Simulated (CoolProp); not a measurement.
Properties of CF3OCH3 (HFE-143m) along the isobar 4.66 MPa.

Model: reference Helmholtz-energy equation of state, Akasaka 2012, in CoolProp.

```json
[
 {"T (K)": "284.1", "phase": "liquid", "Z": "0.1708", "cp (kJ/(kg K))": "1.398"},
 {"T (K)": "296.7", "phase": "liquid", "Z": "0.1690", "cp (kJ/(kg K))": "1.431"},
 {"T (K)": "309.2", "phase": "liquid", "Z": "(withheld)", "cp (kJ/(kg K))": "(withheld)"},
 {"T (K)": "321.8", "phase": "liquid", "Z": "(withheld)", "cp (kJ/(kg K))": "1.517"},
 {"T (K)": "334.4", "phase": "liquid", "Z": "(withheld)", "cp (kJ/(kg K))": "1.580"},
 {"T (K)": "346.9", "phase": "liquid", "Z": "(withheld)", "cp (kJ/(kg K))": "(withheld)"},
 {"T (K)": "359.5", "phase": "liquid", "Z": "0.1788", "cp (kJ/(kg K))": "(withheld)"},
 {"T (K)": "372", "phase": "liquid", "Z": "0.1910", "cp (kJ/(kg K))": "2.080"},
 {"T (K)": "384.6", "phase": "supercritical", "Z": "0.2254", "cp (kJ/(kg K))": "3.309"},
 {"T (K)": "397.1", "phase": "supercritical", "Z": "0.4116", "cp (kJ/(kg K))": "3.484"},
 {"T (K)": "409.7", "phase": "supercritical", "Z": "(withheld)", "cp (kJ/(kg K))": "2.074"}
]
```

Task: Fill in the missing entries.

Result: 
- 309.2, Z: 0.1680
- 309.2, cp (kJ/(kg K)): 1.469
- 321.8, Z: 0.1681
- 334.4, Z: 0.1695
- 346.9, Z: 0.1726
- 346.9, cp (kJ/(kg K)): 1.666
- 359.5, cp (kJ/(kg K)): 1.804
- 409.7, Z: 0.5413

The peak of cp marks the crossing from liquid-like to gas-like fluid above the critical point.
